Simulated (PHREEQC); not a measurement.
PHREEQC input (ion-association model, phreeqc.dat):

```
SOLUTION 1
  temp 20
  units mol/kgw
  pH 7 charge
  F 0.7558
  Si 0.0043
  N(-3) 0.0086
  P 0.047
END
```

Output (species under 1e-12 mol/kgw left out):

```
Initial solution 1.

-----------------------------Solution composition------------------------------

	Elements           Molality       Moles

	F                 7.558e-01   7.558e-01
	N(-3)             8.600e-03   8.600e-03
	P                 4.700e-02   4.700e-02
	Si                4.300e-03   4.300e-03

----------------------------Description of solution----------------------------

                                       pH  =   1.345      Charge balance
                                       pe  =   4.000
    Specific Conductance (µS/cm,  20°C)  = 15505
                        Density (g/cm³)  =   1.00695
                               Volume (L)  =   1.01293
                        Activity of water  =   0.986
                 Ionic strength (mol/kgw)  =   6.647e-02
                       Mass of water (kg)  =   1.000e+00
                 Total alkalinity (eq/kg)  =  -7.942e-01
                       Temperature (°C)  =  20.00
                  Electrical balance (eq)  =  -5.324e-12
 Percent error, 100*(Cat-|An|)/(Cat+|An|)  =  -0.00
                               Iterations  =  16
                                  Total H  = 1.119178e+02
                                  Total O  = 5.569422e+01

----------------------------Distribution of species----------------------------

                                               Log       Log       Log    mole V
   Species          Molality    Activity  Molality  Activity     Gamma  cm³/mol

   H+              5.357e-02   4.517e-02    -1.271    -1.345    -0.074      0.00
   H2O             5.551e+01   9.862e-01     1.744    -0.006     0.000     18.05
F             7.558e-01
   HF              6.520e-01   6.620e-01    -0.186    -0.179     0.007     12.26
   HF2-            3.228e-02   2.602e-02    -1.491    -1.585    -0.094     22.01
   F-              1.347e-02   1.068e-02    -1.871    -1.971    -0.101     -1.18
   SiF6-2          4.300e-03   1.848e-03    -2.367    -2.733    -0.367     43.04
N(-3)         8.600e-03
   NH4+            8.600e-03   6.712e-03    -2.066    -2.173    -0.108     17.96
   NH3             5.822e-11   5.912e-11   -10.235   -10.228     0.007     24.19
P             4.700e-02
   H3PO4           3.919e-02   3.979e-02    -1.407    -1.400     0.007     47.12
   H2PO4-          7.813e-03   6.358e-03    -2.107    -2.197    -0.090     33.59
   HPO4-2          1.976e-08   8.494e-09    -7.704    -8.071    -0.367      7.67
Si            4.300e-03
   SiF6-2          4.300e-03   1.848e-03    -2.367    -2.733    -0.367     43.04

------------------------------Saturation indices-------------------------------

  Phase               SI** log IAP   log K(293 K,   1 atm)

  Chalcedony      -12.31    -15.92   -3.61  SiO2
  H2(g)           -10.73    -13.82   -3.09  H2
  H2O(g)           -1.64     -0.01    1.63  H2O
  NH3(g)          -12.13    -10.23    1.90  NH3
  O2(g)           -63.54    -66.40   -2.85  O2
  Quartz          -11.86    -15.92   -4.06  SiO2
  SiO2(a)         -13.17    -15.92   -2.75  SiO2

**For a gas, SI = log10(fugacity). Fugacity = pressure * phi / 1 atm.
  For ideal gases, phi = 1.
```

This is a speciation only: nothing precipitates in the calculation. Species that the database lacks are ignored. SiF6-2 is the database's only silicon fluoride. Rows of some solids may be left out of the saturation table. The pe isn't typed and stays at its default of 4, so the indices of metals, sulfur and redox gases mean little. The printed conductance leaves out ions that have no diffusion coefficient in the database.
